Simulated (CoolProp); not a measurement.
Model: reference Helmholtz-energy equation of state, Akasaka 2012, in CoolProp.

Question: For CF3OCH3 (HFE-143m), give the phase and the density (kg/m³), cp (kJ/(kg K)), Joule-Thomson coefficient (K/MPa), isothermal compressibility (1/MPa) at -28.15 °C and 1.34 bar; -28.15 °C and 12.2 bar.

Answer: 
- -28.15 °C and 1.34 bar: liquid; density 1250, cp 1.33, Joule-Thomson coefficient -0.283, isothermal compressibility 0.00219
- -28.15 °C and 12.2 bar: liquid; density 1250, cp 1.33, Joule-Thomson coefficient -0.288, isothermal compressibility 0.00214
